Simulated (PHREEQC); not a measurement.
PHREEQC input (ion-association model, phreeqc.dat):

```
SOLUTION 1
  temp 66
  units mol/kgw
  pH 7 charge
  S(6) 0.0043
  Zn 0.2343
  Cl 0.46
  F 0.06
  Na 0.06
END
```

Output (species under 1e-10 mol/kgw left out):

```
Initial solution 1.

-----------------------------Solution composition------------------------------

	Elements           Molality       Moles

	Cl                4.600e-01   4.600e-01
	F                 6.000e-02   6.000e-02
	Na                6.000e-02   6.000e-02
	S(6)              4.300e-03   4.300e-03
	Zn                2.343e-01   2.343e-01

----------------------------Description of solution----------------------------

                                       pH  =   5.590      Charge balance
                                       pe  =   4.000
    Specific Conductance (µS/cm,  66°C)  = 54917
                        Density (g/cm³)  =   1.00871
                               Volume (L)  =   1.02562
                        Activity of water  =   0.989
                 Ionic strength (mol/kgw)  =   4.894e-01
                       Mass of water (kg)  =   1.000e+00
                 Total alkalinity (eq/kg)  =   8.000e-13
                       Temperature (°C)  =  66.00
                  Electrical balance (eq)  =  -2.253e-12
 Percent error, 100*(Cat-|An|)/(Cat+|An|)  =  -0.00
                               Iterations  =  18
                                  Total H  = 1.110129e+02
                                  Total O  = 5.552365e+01

----------------------------Distribution of species----------------------------

                                               Log       Log       Log    mole V
   Species          Molality    Activity  Molality  Activity     Gamma  cm³/mol

   H+              3.420e-06   2.569e-06    -5.466    -5.590    -0.124      0.00
   OH-             8.304e-08   5.091e-08    -7.081    -7.293    -0.212     -2.64
   H2O             5.551e+01   9.888e-01     1.744    -0.005     0.000     18.38
Cl            4.600e-01
   Cl-             3.200e-01   2.016e-01    -0.495    -0.696    -0.201     18.75
   ZnCl+           8.745e-02   5.523e-02    -1.058    -1.258    -0.200      9.11
   ZnCl2           1.204e-02   1.348e-02    -1.919    -1.870     0.049     51.52
   ZnCl3-          5.992e-03   3.785e-03    -2.222    -2.422    -0.200     15.92
   ZnCl4-2         2.622e-03   5.088e-04    -2.581    -3.293    -0.712    153.43
   ZnOHCl          4.768e-05   5.336e-05    -4.322    -4.273     0.049     (0)
F             6.000e-02
   F-              4.238e-02   2.599e-02    -1.373    -1.585    -0.212     -1.09
   ZnF+            1.680e-02   1.199e-02    -1.775    -1.921    -0.146     (0)
   NaF             5.513e-04   6.171e-04    -3.259    -3.210     0.049      8.25
   HF              1.977e-04   2.213e-04    -3.704    -3.655     0.049     13.67
   HF2-            3.539e-05   2.526e-05    -4.451    -4.598    -0.146     23.48
Na            6.000e-02
   Na+             5.931e-02   4.127e-02    -1.227    -1.384    -0.158      0.56
   NaF             5.513e-04   6.171e-04    -3.259    -3.210     0.049      8.25
   NaSO4-          1.424e-04   9.610e-05    -3.847    -4.017    -0.171     17.99
S(6)          4.300e-03
   ZnSO4           2.123e-03   2.376e-03    -2.673    -2.624     0.049     17.58
   SO4-2           1.993e-03   3.697e-04    -2.700    -3.432    -0.732     19.54
   NaSO4-          1.424e-04   9.610e-05    -3.847    -4.017    -0.171     17.99
   Zn(SO4)2-2      2.085e-05   5.410e-06    -4.681    -5.267    -0.586     11.27
   HSO4-           3.583e-07   2.557e-07    -6.446    -6.592    -0.146     42.24
Zn            2.343e-01
   Zn+2            1.070e-01   2.077e-02    -0.971    -1.683    -0.712    -25.92
   ZnCl+           8.745e-02   5.523e-02    -1.058    -1.258    -0.200      9.11
   ZnF+            1.680e-02   1.199e-02    -1.775    -1.921    -0.146     (0)
   ZnCl2           1.204e-02   1.348e-02    -1.919    -1.870     0.049     51.52
   ZnCl3-          5.992e-03   3.785e-03    -2.222    -2.422    -0.200     15.92
   ZnCl4-2         2.622e-03   5.088e-04    -2.581    -3.293    -0.712    153.43
   ZnSO4           2.123e-03   2.376e-03    -2.673    -2.624     0.049     17.58
   ZnOH+           1.891e-04   1.349e-04    -3.723    -3.870    -0.146     (0)
   ZnOHCl          4.768e-05   5.336e-05    -4.322    -4.273     0.049     (0)
   Zn(SO4)2-2      2.085e-05   5.410e-06    -4.681    -5.267    -0.586     11.27
   Zn(OH)2         3.461e-08   3.874e-08    -7.461    -7.412     0.049     (0)

------------------------------Saturation indices-------------------------------

  Phase               SI** log IAP   log K(339 K,   1 atm)

  H2(g)           -19.35    -22.49   -3.14  H2
  H2O(g)           -0.60     -0.00    0.59  H2O
  Halite           -3.68     -2.08    1.60  NaCl
  O2(g)           -32.70    -35.78   -3.08  O2
  Zn(OH)2(e)       -2.01      9.49   11.50  Zn(OH)2

**For a gas, SI = log10(fugacity). Fugacity = pressure * phi / 1 atm.
  For ideal gases, phi = 1.
```

No solid was allowed to form. Species that the database lacks are ignored. Away from 25 °C the constants follow the database's enthalpies or fits; those with neither stay at their 25 °C values. Rows of some solids may be left out of the saturation table. The pe isn't typed and stays at its default of 4, so the indices of metals, sulfur and redox gases mean little. The printed conductance leaves out ions that have no diffusion coefficient in the database. Solids whose constants lack an enthalpy keep their 25 °C log K in the table.
